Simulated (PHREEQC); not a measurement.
PHREEQC input (Pitzer model, pitzer.dat):

```
SOLUTION 1
  temp 25
  units mol/kgw
  pH 7 charge
  Cl 10.4
  Na 4.2
  Sr 1.2
  Mg 1.9
END
```

Output:

```
Initial solution 1.

-----------------------------Solution composition------------------------------

	Elements           Molality       Moles

	Cl                1.040e+01   1.040e+01
	Mg                1.900e+00   1.900e+00
	Na                4.200e+00   4.200e+00
	Sr                1.200e+00   1.200e+00

----------------------------Description of solution----------------------------

                                       pH  =   3.502      Charge balance
                                       pe  =   4.000
    Specific Conductance (µS/cm,  25°C)  = 183950
                        Density (g/cm³)  =   1.32263
                               Volume (L)  =   1.22226
                        Activity of water  =   0.486
                 Ionic strength (mol/kgw)  =   1.350e+01
                       Mass of water (kg)  =   1.000e+00
                 Total alkalinity (eq/kg)  =  -1.503e-16
                       Temperature (°C)  =  25.00
                  Electrical balance (eq)  =   4.592e-13
 Percent error, 100*(Cat-|An|)/(Cat+|An|)  =   0.00
                               Iterations  =  21
                         Gamma iterations  =   8
                      Osmotic coefficient  =   2.26474
                         Density of water  =   0.99704
                                  Total H  = 1.110124e+02
                                  Total O  = 5.550622e+01

----------------------------Distribution of species----------------------------

                                                    MacInnes  MacInnes
                                MacInnes       Log       Log       Log    mole V
   Species          Molality    Activity  Molality  Activity     Gamma  cm³/mol

   H+              3.599e-06   3.151e-04    -5.444    -3.502     1.942      0.00
   OH-             5.914e-10   1.560e-11    -9.228   -10.807    -1.579     14.04
   H2O             5.551e+01   4.857e-01     1.744    -0.314     0.000     18.07
Cl            1.040e+01
   Cl-             1.040e+01   8.732e+00     1.017     0.941    -0.076     20.92
Mg            1.900e+00
   Mg+2            1.900e+00   1.000e+03     0.279     3.143     2.864    -14.59
   MgOH+           3.598e-06   3.327e-06    -5.444    -5.478    -0.034     (0)
Na            4.200e+00
   Na+             4.200e+00   3.954e+01     0.623     1.597     0.974      2.60
Sr            1.200e+00
   Sr+2            1.200e+00   1.657e+02     0.079     2.219     2.140     15.42

------------------------------Saturation indices-------------------------------

  Phase               SI** log IAP   log K(298 K,   1 atm)

  Bischofite       -1.45      3.14    4.59  MgCl2:6H2O
  Brucite          -7.59    -18.47  -10.88  Mg(OH)2
  H2O(g)           -1.82     -0.31    1.50  H2O
  Halite            0.96      2.54    1.58  NaCl
  MgCl2_2H2O      -10.16      4.40   14.56  MgCl2:2H2O
  MgCl2_4H2O       -3.21      3.77    6.98  MgCl2:4H2O

**For a gas, SI = log10(fugacity). Fugacity = pressure * phi / 1 atm.
  For ideal gases, phi = 1.
```

No solid was allowed to form. Saturation is exceeded, for instance for Halite; the values hold only as long as no solid forms. Rows of some solids may be left out of the saturation table. The pe isn't typed and stays at its default of 4, so the indices of metals, sulfur and redox gases mean little.
